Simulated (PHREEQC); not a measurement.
PHREEQC input (ion-association model, phreeqc.dat):

```
SOLUTION 1
  temp 25
  units mol/kgw
  pH 7 charge
  N(5) 0.011
  S(6) 0.0068
  Cu(2) 0.0077
  Cl 0.0018
END
```

Output (species under 1e-12 mol/kgw left out):

```
Initial solution 1.

-----------------------------Solution composition------------------------------

	Elements           Molality       Moles

	Cl                1.800e-03   1.800e-03
	Cu(2)             7.700e-03   7.700e-03
	N(5)              1.100e-02   1.100e-02
	S(6)              6.800e-03   6.800e-03

----------------------------Description of solution----------------------------

                                       pH  =   2.095      Charge balance
                                       pe  =   4.000
    Specific Conductance (µS/cm,  25°C)  = 4796
                        Density (g/cm³)  =   0.99860
                               Volume (L)  =   1.00330
                        Activity of water  =   0.999
                 Ionic strength (mol/kgw)  =   3.199e-02
                       Mass of water (kg)  =   1.000e+00
                 Total alkalinity (eq/kg)  =  -1.100e-02
                       Temperature (°C)  =  25.00
                  Electrical balance (eq)  =   8.587e-17
 Percent error, 100*(Cat-|An|)/(Cat+|An|)  =   0.00
                               Iterations  =   9
                                  Total H  = 1.110234e+02
                                  Total O  = 5.556642e+01

----------------------------Distribution of species----------------------------

                                               Log       Log       Log    mole V
   Species          Molality    Activity  Molality  Activity     Gamma  cm³/mol

   H+              9.224e-03   8.039e-03    -2.035    -2.095    -0.060      0.00
   OH-             1.498e-12   1.258e-12   -11.825   -11.900    -0.076     -3.93
   H2O             5.551e+01   9.994e-01     1.744    -0.000     0.000     18.07
Cl            1.800e-03
   Cl-             1.784e-03   1.502e-03    -2.749    -2.823    -0.075     18.21
   CuCl+           1.636e-05   1.380e-05    -4.786    -4.860    -0.074      0.78
   CuCl2           1.105e-08   1.113e-08    -7.957    -7.953     0.003     31.02
Cu(2)         7.700e-03
   Cu+2            6.353e-03   3.413e-03    -2.197    -2.467    -0.270    -26.21
   CuSO4           1.331e-03   1.340e-03    -2.876    -2.873     0.003     13.09
   CuCl+           1.636e-05   1.380e-05    -4.786    -4.860    -0.074      0.78
   CuCl2           1.105e-08   1.113e-08    -7.957    -7.953     0.003     31.02
   CuOH+           5.030e-09   4.243e-09    -8.298    -8.372    -0.074     (0)
   Cu2(OH)2+2      1.536e-11   7.879e-12   -10.814   -11.104    -0.290     (0)
   Cu(OH)2         1.094e-12   1.102e-12   -11.961   -11.958     0.003     (0)
N(5)          1.100e-02
   NO3-            1.100e-02   9.201e-03    -1.959    -2.036    -0.078     29.63
S(6)          6.800e-03
   SO4-2           3.693e-03   1.923e-03    -2.433    -2.716    -0.283     15.07
   HSO4-           1.776e-03   1.503e-03    -2.750    -2.823    -0.072     40.41
   CuSO4           1.331e-03   1.340e-03    -2.876    -2.873     0.003     13.09

------------------------------Saturation indices-------------------------------

  Phase               SI** log IAP   log K(298 K,   1 atm)

  H2(g)           -12.24    -15.34   -3.10  H2
  H2O(g)           -1.50     -0.00    1.50  H2O
  O2(g)           -58.81    -61.70   -2.89  O2

**For a gas, SI = log10(fugacity). Fugacity = pressure * phi / 1 atm.
  For ideal gases, phi = 1.
```

Precipitation was switched off in this run. Complexes and solids missing from the database can't appear. Rows of some solids may be left out of the saturation table. The pe isn't typed and stays at its default of 4, so the indices of metals, sulfur and redox gases mean little.
